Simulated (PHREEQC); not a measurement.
0.1 mol of SiO2(a) (SiO2) is brought to equilibrium with 1 kg of water holding 0.14 mol/kgw LiCl, with rising amounts of HBr, at 25 °C. Oxygen is held at 0.21 atm. The system is closed to CO2. Names ending in (a), (am) or -a are amorphous solids. Only these solids could form: SiO2(a).

The numbers come from PHREEQC with the ion-association model, phreeqc.dat.

Q: Predict pH at HBr added (mol) = 0.00833, 0.05, 0.075, 0.0833.

A: 
| HBr added (mol) | pH |
|---|---|
| 0.00833 | 2.17 |
| 0.05 | 1.40 |
| 0.075 | 1.22 |
| 0.0833 | 1.18 |
